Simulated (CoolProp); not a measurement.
The fluid at 387.78 K and 0.0271 MPa is throttled through a valve to 0.0173 MPa with no heat exchange. The same conditions are run with several fluids, on thermodynamics alone (safety and materials aside).

Computed with CoolProp (reference Helmholtz-energy equation of state of each fluid (ethylbenzene: Zhou 2012; normal hydrogen: Leachman 2009; n-hexane: Thol 2019; R1224YDZ: Akasaka 2023; CHF3 (R23): Penoncello 2003)).

| fluid | temperature change (K) | final density (kg/m³) |
|---|---|---|
| ethylbenzene | -0.4 | 0.575 |
| normal hydrogen | ___ | ___ |
| n-hexane | ___ | 0.465 |
| R1224YDZ | -0.1 | ___ |
| CHF3 (R23) | -0.1 | ___ |

Question: Fill in the missing entries.

Answer: 
- normal hydrogen, temperature change (K): +0.0
- normal hydrogen, final density (kg/m³): 0.0108
- n-hexane, temperature change (K): -0.2
- R1224YDZ, final density (kg/m³): 0.799
- CHF3 (R23), final density (kg/m³): 0.376
